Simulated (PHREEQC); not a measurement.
Synthetic water in mg/L, 20 °C, pH 5.94, pe 1.2: Na 3.89; K 0.129; Ca 8.63; Mg 0.793; Cl 12.2; S(6) as SO4 1.13; Alkalinity as HCO3 19.1; F 0.00258; Fe(2) 0.176; Ba 2.52.

Valence states are taken as typed.

The numbers come from PHREEQC with the ion-association model, wateq4f.dat.

```
quantity                  before    after
----------------------  --------  -------
CO2 (mol/kgw)           0.000837  0.00168
MgHCO3+ (mol/kgw)        1.02e-7  1.02e-7
MgSO4 (mol/kgw)          5.71e-8  5.71e-8
BaHCO3+ (mol/kgw)        4.07e-8  4.09e-8
CO3-2 (mol/kgw)          1.27e-8  6.41e-9
CaCO3 (mol/kgw)          3.17e-9  1.59e-9
SI of Barite (BaSO4)       +0.25    +0.25
SI of Siderite (FeCO3)     -2.67    -2.97
```

Question: Name the change that produced these shifts.
A. pH from 5.94 to 5.64 at the same alkalinity
B. pH from 5.94 to 6.44 at the same alkalinity
C. Mg from 0.793 to 2.38 mg/L
D. temperature from 20 to 15 °C at the same typed pH

Answer: A, pH from 5.94 to 5.64 at the same alkalinity

Precipitation was switched off in this run. Some of these states are supersaturated (in Barite, for instance). Fluoro complexes past AlF4- and FeF3 are missing from the database.
